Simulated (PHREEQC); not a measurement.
1 g of hydrous ferric oxide (600 m²/g; 0.2 weak and 0.005 strong sites per Fe, Dzombak-Morel constants, diffuse double layer) in 1 kg of water with 0.3 mol/kgw of an inert sodium salt and 1.7e-05 mol/kgw CdCl2, 0.00024 mol/kgw PbCl2 and 0.00017 mol/kgw NiCl2, at 25 °C; the pH is set by adding NaOH or the inert anion's acid. Oxygen is held at 0.21 atm. The system is closed to CO2. Nothing may precipitate in this run.

The series has 13 steps of pH, from 4 to 10.

Model: ion-association model, wateq4f.dat, run in PHREEQC.

**Question.** Near which pH is half of the Cd sorbed, and on which side is more sorbed?

**Answer.** Near pH 7.2, with more sorbed at higher pH.

**Question.** Near which pH is half of the Pb sorbed, and on which side is more sorbed?

**Answer.** Near pH 5.0, with more sorbed at higher pH.

**Question.** Near which pH is half of the Ni sorbed, and on which side is more sorbed?

**Answer.** Near pH 6.9, with more sorbed at higher pH.
